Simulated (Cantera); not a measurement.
Silicon oxide and oxynitride deposition: TEOS + O₃ + N₂ + O₂

Input: 1 mol TEOS, 0.63 mol O₃, 3.9 mol N₂, 0.13 mol O₂.

These are equilibrium values from Cantera (NASA tables, ideal gas, pure condensed phases), not measurements of a reactor. Candidate condensed phases: C, C₆H₆, C₇H₈, C₈H₁₈, H₂O, Si, SiC, SiO₂, Si₂N₂O, Si₃N₄; 151 gas species. The feed counts by its element totals alone. N₂ is the only nitrogen source here; it is nearly inert below about 1500 K, so the nitride shown seldom forms there in practice. Mutual solubility and eutectic melting of coexisting phases are not modelled. The tables hold silica as quartz up to 1696 K and as liquid above; real silica turns to tridymite and cristobalite and melts near 1996 K. Rates play no part.

Q: Map the stable condensed phases over T = 575, 675, 775, 875, 975, 1075, 1175, 1275, 1375, 1475, 1575, 1675 K and P in Pa = 5, 17, 59, 210, 710, 2400, 8400, 29000, 100000.

A: 
```
T in K \ P in Pa
              5     17     59    210    710   2400   8400  29000 100000
   1675       A      A      A      A      A      A      A      B      B
   1575       A      A      A      A      A      A      B      B      B
   1475       A      A      A      A      B      B      B      B      C
   1375       A      A      A      B      B      B      B      C      C
   1275       A      B      B      B      B      D      C      C      C
   1175       B      B      B      B      C      C      C      C      C
   1075       B      B      C      C      C      C      C      C      C
    975       C      C      C      C      C      C      C      C      C
    875       C      C      C      C      C      C      C      C      C
    775       C      C      C      C      C      C      C      C      C
    675       C      C      C      C      C      C      C      C      C
    575       C      C      C      C      C      C      C      C      C
```
A: C + SiC; B: C + Si₂N₂O; C: C + SiO₂; D: C + SiO₂ + Si₂N₂O.
